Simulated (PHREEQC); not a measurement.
**Buffer: an equilibrium model**

Solution (25 °C): 0.045 mol/kgw HF, 0.0038 mol/kgw Na2HPO4 and 0.0045 mol/kgw NaCl. It is in equilibrium with CO2 at log p = -2 (atm). Otherwise closed; pH follows from the charge balance.

Model: ion-association model, phreeqc.dat, run in PHREEQC.

pH: 2.46
ionic strength: 0.0159 mol/kgw
total alkalinity: -41.2 meq/kg

```json
[
 {"species": "HF", "molality": "0.0351", "activity": "0.0353", "log γ": "0.002"},
 {"species": "Na+", "molality": "0.0121", "activity": "0.0107", "log γ": "-0.054"},
 {"species": "F-", "molality": "0.00774", "activity": "0.00680", "log γ": "-0.056"},
 {"species": "Cl-", "molality": "0.00450", "activity": "0.00396", "log γ": "-0.056"},
 {"species": "H+", "molality": "0.00385", "activity": "0.00346", "log γ": "-0.047"},
 {"species": "H2PO4-", "molality": "0.00262", "activity": "0.00232", "log γ": "-0.053"},
 {"species": "H3PO4", "molality": "0.00118", "activity": "0.00118", "log γ": "0.002"},
 {"species": "HF2-", "molality": "0.00104", "activity": "0.000920", "log γ": "-0.055"}
]
```

No solid was allowed to form.
